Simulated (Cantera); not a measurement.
What does this Cantera script print?

```python
import numpy as np
import cantera as ct

gas_names = """
    Li H2O2 H2O
""".split()
cond_names = """
    Li2O(s) Li2O(L)
""".split()


def load(file, names, dense=False):
    # The tables refer to 1 bar. Condensed volumes are neglected.
    table = {s.name: s for s in ct.Species.list_from_file(file)}
    out = []
    for n in names:
        d = dict(table[n].input_data)
        d["thermo"] = dict(d["thermo"], **{"reference-pressure": 1e5})
        if dense:
            d["equation-of-state"] = {"model": "constant-volume", "density": "1e6 g/cm^3"}
        out.append(ct.Species.from_dict(d))
    return out


species = {s.name: s for s in load("nasa_gas.yaml", gas_names) + load("nasa_condensed.yaml", cond_names)}
# Each term lists the table entries of one substance; the one whose range holds T is used.
reactions = {
    '2 Li(g) + H2O2(g) = Li2O + H2O(g)':
        [(-2, ['Li']), (-1, ['H2O2']), (1, ['Li2O(s)', 'Li2O(L)']), (1, ['H2O'])],
}


def pick(names, T):
    return next(species[n] for n in names if species[n].thermo.min_temp <= T <= species[n].thermo.max_temp)


results = []
for label, terms in reactions.items():
    print(label)
    print("     T/K   dH/kJ  dS/(J/K)   dG/kJ   log10 K")
    for T in [2425, 2500, 2575, 2650, 2725, 2800, 2875, 2950]:
        used = [(nu, pick(names, T)) for nu, names in terms]
        dH = sum(nu * s.thermo.h(T) for nu, s in used) / 1e6
        dS = sum(nu * s.thermo.s(T) for nu, s in used) / 1e3
        dG = dH - T * dS / 1e3
        logK = -dG * 1e6 / (ct.gas_constant * T * np.log(10))
        results.append((label, T, dH, dS, dG, logK, [s.name for _, s in used]))
        print(f"{T:8g} {dH:8.1f} {dS:8.1f} {dG:8.1f} {logK:8.2f}")
```

Output:

```
2 Li(g) + H2O2(g) = Li2O + H2O(g)
     T/K   dH/kJ  dS/(J/K)   dG/kJ   log10 K
    2425   -905.5   -208.1   -400.9     8.63
    2500   -902.8   -207.0   -385.3     8.05
    2575   -900.1   -205.9   -369.8     7.50
    2650   -897.4   -204.9   -354.4     6.99
    2725   -894.8   -203.9   -339.1     6.50
    2800   -892.1   -203.0   -323.8     6.04
    2875   -889.5   -202.0   -308.7     5.61
    2950   -886.9   -201.1   -293.5     5.20
```

Cantera with NASA thermochemical tables; ideal gases at 1 bar, condensed phases pure. Condensed species are held in their standard states even where they would react or evaporate.
